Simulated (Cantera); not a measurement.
Reactions in the system Cl-H-N-Ti

Source: NASA polynomial tables (part measured, part estimated), evaluated in Cantera. Values are per mole of reaction as written; species without (g) are pure solids or liquids, kept so even where they would boil at 1 bar.

2 NH₃(g) + 3 TiCl₄(g) = 6 HCl(g) + 3 TiCl₂ + N₂(g)

```
T (K)  ΔH° (kJ)  ΔS° (J/K)  ΔG° (kJ)  log10 K
-----  --------  ---------  --------  -------
300       281.2      125.1     243.7   -42.43
573       293.5      154.9     204.8   -18.67
623       295.5      158.1     197.0   -16.51
673       297.4      161.1     189.0   -14.67
723       299.4      163.9     180.9   -13.07
773       301.3      166.5     172.6   -11.66
823       303.4      169.1     164.2   -10.42
873       305.5      171.6     155.7    -9.31
```
